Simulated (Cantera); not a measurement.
Cantera run:

```python
import numpy as np
import cantera as ct

gas_names = """
    C CH CH2 CH3 CH2OH CH3O CH4 CH3OH CN CO CO2 COOH C2 C2H CHCO,ketyl C2H2,acetylene C2H2,vinylidene
    CH2CO,ketene C2H3,vinyl CH3CN CH3CO,acetyl C2H4 C2H4O,ethylen CH3CHO,ethanal CH3COOH (HCOOH)2 C2H5
    C2H6 CH3OCH3 C2H5OH CCN CNC C2N2 C2O C3 C3H3,propargyl C3H4,allene C3H4,propyne C3H4,cyclo-
    C3H5,allyl C3H6,propylene C3H6,cyclo- C3H6O C3H7,n-propyl C3H7,i-propyl C3H8 C3H8O,1propanol
    C3H8O,2propanol C3O2 C4 C4H2 C4H4,1,3-cyclo- C4H6,butadiene C4H6,2-butyne C4H6,cyclo- C4H8,1-butene
    C4H8,cis2-buten C4H8,tr2-butene C4H8,isobutene C4H8,cyclo- (CH3COOH)2 C4H9,n-butyl C4H9,i-butyl
    C4H9,s-butyl C4H9,t-butyl C4H10,isobutane C4H10,n-butane C4N2 C5 C5H6,1,3cyclo- C5H8,cyclo-
    C5H10,1-pentene C5H10,cyclo- C5H11,pentyl C5H11,t-pentyl C5H12,n-pentane C5H12,i-pentane
    CH3C(CH3)2CH3 C6H2 C6H5,phenyl C6H5O,phenoxy C6H6 C6H5OH,phenol C6H10,cyclo- C6H12,1-hexene
    C6H12,cyclo- C6H13,n-hexyl C7H7,benzyl C7H8 C7H8O,cresol C7H14,1-heptene C7H15,n-heptyl
    C7H16,n-heptane C8H8,styrene C8H10,ethylbenz C8H16,1-octene C8H17,n-octyl C8H18,isooctane
    C8H18,n-octane C9H19,n-nonyl C10H8,naphthale C10H21,n-decyl C12H9,o-bipheny C12H10,bipheny H HCN HCO
    HCCN HNC HNCO HNO HNO2 HNO3 HO2 H2 HCHO,formaldehy HCOOH H2O H2O2 N NCO NH NH2 NH3 NH2OH NO NO2 NO3
    N2 N2H2 N2H4 N2O O OH O2 O3 Ti TiO TiO2
""".split()
cond_names = """
    C(gr) C6H6(L) C7H8(L) C8H18(L),n-octa H2O(s) H2O(L) Ti(a) Ti(b) Ti(L) TiC(s) TiC(L) TiN(s) TiN(L)
    TiO(a) TiO(b) TiO(L) TiO2(ru) TiO2(L) Ti2O3(a) Ti2O3(b) Ti2O3(L) Ti3O5(a) Ti3O5(b) Ti3O5(L) Ti4O7(s)
    Ti4O7(L)
""".split()


def load(file, names, dense=False):
    # The tables refer to 1 bar. Condensed volumes are neglected.
    table = {s.name: s for s in ct.Species.list_from_file(file)}
    out = []
    for n in names:
        d = dict(table[n].input_data)
        d["thermo"] = dict(d["thermo"], **{"reference-pressure": 1e5})
        if dense:
            d["equation-of-state"] = {"model": "constant-volume", "density": "1e6 g/cm^3"}
        out.append(ct.Species.from_dict(d))
    return out


gas = ct.Solution(thermo="ideal-gas", species=load("nasa_gas.yaml", gas_names))
cond = {s.name: ct.Solution(thermo="fixed-stoichiometry", species=[s], name=s.name)
        for s in load("nasa_condensed.yaml", cond_names, dense=True)}
atoms = {
    'Ti(NMe2)4': {'Ti': 1, 'C': 8, 'H': 24, 'N': 4},
    'CH4': {'C': 1, 'H': 4},
    'H2': {'H': 2},
    'O2': {'O': 2},
}
top_T = {'C(gr)': 4500}  # K; cautious upper limits of use, not melting points


def equilibrate(T, P, feed):
    n = {}
    for name, mol in feed.items():
        for a, k in atoms[name].items():
            n[a] = n.get(a, 0.0) + k * mol
    gas.TPX = T, P, n
    mass = sum(n.values()) * gas.mean_molecular_weight
    gas.equilibrate("TP")
    valid = [c for c in cond.values() if c.min_temp <= T <= top_T.get(c.name, c.max_temp)]
    mix = ct.Mixture([(gas, mass / gas.mean_molecular_weight)] + [(c, 0.0) for c in valid])
    mix.T, mix.P = T, P
    mix.equilibrate("TP", solver="vcs", rtol=1e-11, max_steps=5000)
    return mix


results = []
feed = {'Ti(NMe2)4': 1, 'CH4': 0.19, 'H2': 94, 'O2': 0.46}  # mol
T = 1248.15  # K
P = 1600  # Pa
mix = equilibrate(T, P, feed)
results.append((T, P, feed, dict(zip(mix.species_names, mix.species_moles))))
x = sorted(zip(gas.X, gas.species_names), reverse=True)
print(f"T = {T:g} K  P = {P:g} Pa  gas = {mix.phase_moles(0):.4g} mol")
print("   x: " + "  ".join(f"{s} {v:.3e}" for v, s in x if v > 1e-06))
print("   condensed (mol): " + ("  ".join(f"{mix.phase(i).name} {mix.phase_moles(i):.4g}"
      for i in range(1, mix.n_phases) if mix.phase_moles(i) > 1e-12) or "none"))
```

Result:

```
T = 1248.15 K  P = 1600 Pa  gas = 108.8 mol
   x: H2 9.776e-01  N2 1.378e-02  CO 8.455e-03  CH4 1.703e-04  HCN 1.444e-05  H 3.660e-06  H2O 2.031e-06
   condensed (mol): C(gr) 7.25  TiN(s) 1
```

Cantera equilibrium calculation (NASA polynomials, part measured and part estimated; ideal gas, pure solids and liquids). The feed counts by its element totals alone. TiN: taken at fixed stoichiometry.
